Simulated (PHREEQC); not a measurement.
Dissolve 0.026 mol H3AsO3 and 0.0012 mol HCl per kg of water at 25 °C. Closed to the air; pH follows from the charge balance.

The numbers come from PHREEQC with the ion-association model, wateq4f.dat.

Each row changes one thing in this solution. Precipitation was switched off in this run.

| case | pH | H4AsO3+ (mol/kgw) | H2AsO3- (mol/kgw) | SI of Arsenolite (As2O3) |
|---|---|---|---|---|
| as made | 2.94 | 1.53e-5 | 1.68e-8 | -1.79 |
| temperature from 25 to 75 °C | 2.94 | 1.53e-5 | 8.33e-8 | -2.55 |
| HCl replaced by RbCl at the same molality | 5.37 | 5.72e-8 | 4.48e-6 | -1.79 |
| 0.0005 mol/kgw CsOH added | 3.18 | 8.92e-6 | 2.87e-8 | -1.79 |
| diluted 2-fold with water | 3.24 | 3.84e-6 | 1.63e-8 | -2.39 |
| H3AsO3 from 0.026 to 0.052 mol/kgw | 2.95 | 3.02e-5 | 3.39e-8 | -1.19 |
| HCl from 0.0012 to 0.00108 mol/kgw | 2.99 | 1.38e-5 | 1.86e-8 | -1.79 |
| diluted 100-fold with water | 4.92 | 1.55e-9 | 1.54e-8 | -5.79 |
| temperature from 25 to 5 °C | 2.94 | 1.53e-5 | 7.52e-9 | -1.41 |

Away from 25 °C the constants follow the database's enthalpies or fits; those with neither stay at their 25 °C values.
